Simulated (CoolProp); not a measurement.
A single-stage vapour-compression cycle with the fluid: evaporating at 308.15 K (dew point), condensing at 368.15 K (bubble point), superheat 5 K, subcooling 5 K, compressor efficiency 0.85, no pressure losses. The same conditions are run with several fluids, on thermodynamics alone (safety and materials aside).

Model: reference Helmholtz-energy equation of state of each fluid (n-perfluorobutane: Gao 2022; diethyl ether: Thol 2014; vinyl chloride: Thol 2022; 1-butene: Lemmon 2005; propyne: Polt 1992; R1234ze(Z): Akasaka 2019), in CoolProp. The equations of Platzer and Polt are older, rougher fits.

```tsv
fluid	cooling COP	pressure ratio	discharge temperature (K)	refrigerating effect (kJ/kg)	volumetric capacity (kJ/m³)
n-perfluorobutane	1.51	4.39	368.1	20.6	773
diethyl ether	3.33	5.64	368.1	230	[?]
vinyl chloride	3.44	3.99	400.4	227	3150
1-butene	3.16	4.07	373.1	217	2070
propyne	3.20	3.94	393.5	[?]	4120
R1234ze(Z)	[?]	4.89	374.9	127	1510
```

Q: Some entries are withheld; supply them.

A: 
- diethyl ether, volumetric capacity (kJ/m³): 706
- propyne, refrigerating effect (kJ/kg): 305
- R1234ze(Z), cooling COP: 3.26

The compression ends wet for: n-perfluorobutane; diethyl ether.
